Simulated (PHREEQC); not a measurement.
0.038 g of hydrous ferric oxide (600 m²/g; 0.2 weak and 0.005 strong sites per Fe, Dzombak-Morel constants, diffuse double layer) in 1 kg of water with 0.01 mol/kgw of an inert sodium salt and 8.6e-08 mol NaAsO2, at 25 °C; the pH is set by adding NaOH or the inert anion's acid. The system is closed to oxygen. No CO2 enters from the air. Nothing may precipitate in this run.

Base run: PHREEQC, ion-association model, wateq4f.dat. Each further column changes one thing. The table gives As sorbed (%).

```tsv
pH	base	background salt from 0.01 to 0.001 mol/kgw	oxide from 0.038 to 0.19 g/kgw
4	89.9	93.3	97.8
4.5	92.2	93.9	98.3
5	93.3	94.2	___
6	94.2	94.4	98.8
6.5	94.3	94.4	98.8
7	94.3	94.4	98.8
7.5	94.3	94.3	98.8
8.5	93.1	___	98.5
9	90.4	90.7	97.9
9.5	82.7	___	96.0
10	64.9	66.7	90.3
11	15.4	___	___
11.5	4.6	5.5	___
12	1.0	1.2	4.6
```

### Question
Complete the blanks.

### Answer

- 5, oxide from 0.038 to 0.19 g/kgw: 98.6
- 8.5, background salt from 0.01 to 0.001 mol/kgw: 93.2
- 9.5, background salt from 0.01 to 0.001 mol/kgw: 83.5
- 11, background salt from 0.01 to 0.001 mol/kgw: 17.5
- 11, oxide from 0.038 to 0.19 g/kgw: 47.5
- 11.5, oxide from 0.038 to 0.19 g/kgw: 19.3
